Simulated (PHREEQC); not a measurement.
PHREEQC input (ion-association model, phreeqc.dat):

```
SOLUTION 1
  temp 87
  units mmol/kgw
  pH 7 charge
  Cl 14.6
  Ba 7.3
END
```

Output:

```
Initial solution 1.

-----------------------------Solution composition------------------------------

	Elements           Molality       Moles

	Ba                7.300e-03   7.300e-03
	Cl                1.460e-02   1.460e-02

----------------------------Description of solution----------------------------

                                       pH  =   6.222      Charge balance
                                       pe  =   4.000
    Specific Conductance (µS/cm,  87°C)  = 4756
                        Density (g/cm³)  =   0.96861
                               Volume (L)  =   1.03398
                        Activity of water  =   1.000
                 Ionic strength (mol/kgw)  =   2.190e-02
                       Mass of water (kg)  =   1.000e+00
                 Total alkalinity (eq/kg)  =  -4.300e-15
                       Temperature (°C)  =  87.00
                  Electrical balance (eq)  =  -1.185e-13
 Percent error, 100*(Cat-|An|)/(Cat+|An|)  =  -0.00
                               Iterations  =   4
                                  Total H  = 1.110124e+02
                                  Total O  = 5.550622e+01

----------------------------Distribution of species----------------------------

                                               Log       Log       Log    mole V
   Species          Molality    Activity  Molality  Activity     Gamma  cm³/mol

   H+              6.872e-07   5.997e-07    -6.163    -6.222    -0.059      0.00
   OH-             6.870e-07   5.805e-07    -6.163    -6.236    -0.073     -4.80
   H2O             5.551e+01   9.996e-01     1.744    -0.000     0.000     18.63
Ba            7.300e-03
   Ba+2            7.300e-03   3.805e-03    -2.137    -2.420    -0.283    -10.75
   BaOH+           2.518e-10   2.149e-10    -9.599    -9.668    -0.069     (0)
Cl            1.460e-02
   Cl-             1.460e-02   1.236e-02    -1.836    -1.908    -0.072     17.19
H(0)          3.039e-24
   H2              1.519e-24   1.527e-24   -23.818   -23.816     0.002     28.57
O(0)          1.304e-28
   O2              6.519e-29   6.552e-29   -28.186   -28.184     0.002     33.43

------------------------------Saturation indices-------------------------------

  Phase               SI** log IAP   log K(360 K,   1 atm)

  H2(g)           -20.70    -23.82   -3.12  H2
  H2O(g)           -0.21     -0.00    0.21  H2O
  O2(g)           -25.07    -28.18   -3.11  O2

**For a gas, SI = log10(fugacity). Fugacity = pressure * phi / 1 atm.
  For ideal gases, phi = 1.
```

This is a speciation only: nothing precipitates in the calculation. Away from 25 °C the constants follow the database's enthalpies or fits; those with neither stay at their 25 °C values. Rows of some solids may be left out of the saturation table. The pe isn't typed and stays at its default of 4, so the indices of metals, sulfur and redox gases mean little. Solids whose constants lack an enthalpy keep their 25 °C log K in the table.
